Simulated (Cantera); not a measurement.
Input: 1 mol C2H2, 0.24 mol O2, 0.38 mol N2, at 900 K and 13.3 mbar.

Cantera equilibrium calculation (NASA polynomials, part measured and part estimated; ideal gas, pure solids and liquids). Candidate condensed phases: C, C6H6, C7H8, C8H18, H2O; 136 gas species. Kinetics and transport are ignored.

Base state: H2 0.536, CO 0.247, N2 0.206, CO2 0.00455, H2O 0.00429, CH4 0.00120 (mole fractions); condensed: C(graphite).

What changes in the equilibrium state with this change: C2H2 replaced by C3H6?


```tsv
species	before	after
H2	0.536	0.774
CO	0.247	0.120
N2	0.206	0.0991
CO2	0.00455	0.00107
CH4	0.00120	0.00249
H2O	0.00429	0.00301
C(graphite), mol	1.53	2.53
```
